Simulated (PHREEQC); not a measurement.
Consider water at 25 °C with 1.3 mmol/kgw Ag2SO4, 18 mmol/kgw NaNO3 and 40 mmol/kgw Zn(NO3)2. Closed to the air; pH follows from the charge balance.

Model: ion-association model, wateq4f.dat, run in PHREEQC.

**Question.** Give the saturation index SI = log(IAP/K) of Zn(OH)2-e (Zn(OH)2), Zn(OH)2-a (Zn(OH)2), Zincite(c) (ZnO), Goslarite (ZnSO4:7H2O), before anything precipitates. Which could form?

**Answer.** Zn(OH)2-e -2.56; Zn(OH)2-a -3.51; Zincite(c) -2.20; Goslarite -3.59. All of them are undersaturated. (pH 5.39.)

A positive SI says that a solid can form, not how fast.
